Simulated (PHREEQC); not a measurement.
Part of a PHREEQC output (ion-association model, phreeqc.dat) (species under 1e-09 mol/kgw left out):

```
Initial solution 1.

-----------------------------Solution composition------------------------------

	Elements           Molality       Moles

	C(4)              6.401e-02   6.401e-02
	K                 1.280e-01   1.280e-01
	Si                2.900e-07   2.900e-07

----------------------------Description of solution----------------------------

                                       pH  =  11.293      Charge balance
                                       pe  =   4.000
    Specific Conductance (µS/cm,  25°C)  = 13514
                        Density (g/cm³)  =   1.00488
                               Volume (L)  =   1.00400
                        Activity of water  =   0.997
                 Ionic strength (mol/kgw)  =   1.892e-01
                       Mass of water (kg)  =   1.000e+00
                 Total alkalinity (eq/kg)  =   1.280e-01
                       Total CO2 (mol/kg)  =   6.401e-02
                       Temperature (°C)  =  25.00
                  Electrical balance (eq)  =  -1.201e-16
 Percent error, 100*(Cat-|An|)/(Cat+|An|)  =  -0.00
                               Iterations  =   9
                                  Total H  = 1.110180e+02
                                  Total O  = 5.570102e+01

----------------------------Distribution of species----------------------------

                                               Log       Log       Log    mole V
   Species          Molality    Activity  Molality  Activity     Gamma  cm³/mol

   OH-             2.785e-03   1.981e-03    -2.555    -2.703    -0.148     -3.52
   H2O             5.551e+01   9.967e-01     1.744    -0.001     0.000     18.07
C(4)          6.401e-02
   CO3-2           6.121e-02   1.932e-02    -1.213    -1.714    -0.501     -3.66
   HCO3-           2.798e-03   2.097e-03    -2.553    -2.678    -0.125     25.50
   CO2             2.307e-08   2.409e-08    -7.637    -7.618     0.019     34.43
K             1.280e-01
   K+              1.280e-01   9.166e-02    -0.893    -1.038    -0.145      9.33
Si            2.900e-07
   H3SiO4-         2.750e-07   1.987e-07    -6.561    -6.702    -0.141     28.35
   H2SiO4-2        8.411e-09   2.654e-09    -8.075    -8.576    -0.501     (0)
   H4SiO4          6.570e-09   6.862e-09    -8.182    -8.164     0.019     52.08

------------------------------Saturation indices-------------------------------

  Phase               SI** log IAP   log K(298 K,   1 atm)

  Chalcedony       -4.61     -8.16   -3.55  SiO2
  CO2(g)           -6.15     -7.62   -1.47  CO2
  H2(g)           -30.64    -33.74   -3.10  H2
  H2O(g)           -1.50     -0.00    1.50  H2O
  O2(g)           -22.02    -24.91   -2.89  O2
  Quartz           -4.18     -8.16   -3.98  SiO2
  SiO2(a)          -5.45     -8.16   -2.71  SiO2

**For a gas, SI = log10(fugacity). Fugacity = pressure * phi / 1 atm.
  For ideal gases, phi = 1.
```

### Question
What share of the Si does its main species hold, and what mean charge does dissolved Si carry?

### Answer
H3SiO4- holds 95 % of the Si; over all its species the charge per Si is -1.01.

No solid was allowed to form. Species that the database lacks are ignored. Rows of some solids may be left out of the saturation table. The pe isn't typed and stays at its default of 4, so the indices of metals, sulfur and redox gases mean little.
